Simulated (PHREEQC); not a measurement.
Predominance of Pb at 25 °C: total Pb 2e-05 mol/kgw, in an inert sodium salt; pH is set by adding NaOH or an inert acid, and the ionic strength runs from 0.10 to 0.63 mol/kgw over the map. No CO2 enters from the air. The second axis is log10 of total S(6) in mol/kgw; Pb is present as Pb, under 0.21 atm of O2. Solids allowed: Litharge, Anglesite, Larnakite. Others were left out.  Each point names the form that holds most of the Pb.

All values are PHREEQC results (ion-association model, wateq4f.dat), not measurements.

**Question.** Which form predominates at each of these points? (1) pH 1, log total S(6) -4.4; (2) pH 9, log total S(6) -6.4; (3) pH 3, log total S(6) -4.9; (4) pH 3, log total S(6) -0.9; (5) pH 6, log total S(6) -0.9; (6) pH 8, log total S(6) -3.4; (7) pH 9, log total S(6) -5.4.

**Answer.** (1) Pb+2; (2) PbOH+; (3) Pb+2; (4) PbSO4 (aq); (5) PbSO4 (aq); (6) Larnakite (solid); (7) PbOH+.

Phases and species missing from the database can't appear, and slow reactions may keep a real system off this map.
